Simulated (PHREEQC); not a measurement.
PHREEQC input (Pitzer model, pitzer.dat):

```
SOLUTION 1
  temp 50
  units mmol/kgw
  pH 7 charge
  K 8.9
  B 0.098
END
```

Output (species under 1e-12 mol/kgw left out):

```
Initial solution 1.

-----------------------------Solution composition------------------------------

	Elements           Molality       Moles

	B                 9.800e-05   9.800e-05
	K                 8.900e-03   8.900e-03

----------------------------Description of solution----------------------------

                                       pH  =  11.163      Charge balance
                                       pe  =   4.000
    Specific Conductance (µS/cm,  50°C)  = 3638
                        Density (g/cm³)  =   0.98848
                               Volume (L)  =   1.01217
                        Activity of water  =   1.000
                 Ionic strength (mol/kgw)  =   8.900e-03
                       Mass of water (kg)  =   1.000e+00
                 Total alkalinity (eq/kg)  =   8.900e-03
                       Temperature (°C)  =  50.00
                  Electrical balance (eq)  =   2.655e-11
 Percent error, 100*(Cat-|An|)/(Cat+|An|)  =   0.00
                               Iterations  =  11
                         Gamma iterations  =   2
                      Osmotic coefficient  =   0.96872
                         Density of water  =   0.98803
                                  Total H  = 1.110216e+02
                                  Total O  = 5.551541e+01

----------------------------Distribution of species----------------------------

                                                    MacInnes  MacInnes
                                MacInnes       Log       Log       Log    mole V
   Species          Molality    Activity  Molality  Activity     Gamma  cm³/mol

   OH-             8.803e-03   7.965e-03    -2.055    -2.099    -0.043     -3.71
   H+              7.662e-12   6.870e-12   -11.116   -11.163    -0.047      0.00
   H2O             5.551e+01   9.997e-01     1.744    -0.000     0.000     18.23
B             9.800e-05
   B(OH)4-         9.696e-05   8.733e-05    -4.013    -4.059    -0.045     (0)
   B(OH)3          1.043e-06   1.041e-06    -5.982    -5.983    -0.001     40.67
K             8.900e-03
   K+              8.900e-03   8.038e-03    -2.051    -2.095    -0.044      9.65

------------------------------Saturation indices-------------------------------

  Phase               SI** log IAP   log K(323 K,   1 atm)

  Boric_acid,s     -5.95     -5.98   -0.03  B(OH)3
  H2O(g)           -0.92     -0.00    0.92  H2O
  K2B4O7:4H2O     -19.70     -5.79   13.91  K2B4O7:4H2O
  KB5O8:4H2O      -25.52    -20.85    4.67  KB5O8:4H2O

**For a gas, SI = log10(fugacity). Fugacity = pressure * phi / 1 atm.
  For ideal gases, phi = 1.
```

Precipitation was switched off in this run. Constants without temperature data keep their 25 °C values here. Rows of some solids may be left out of the saturation table. The pe isn't typed and stays at its default of 4, so the indices of metals, sulfur and redox gases mean little. Solids whose constants lack an enthalpy keep their 25 °C log K in the table.
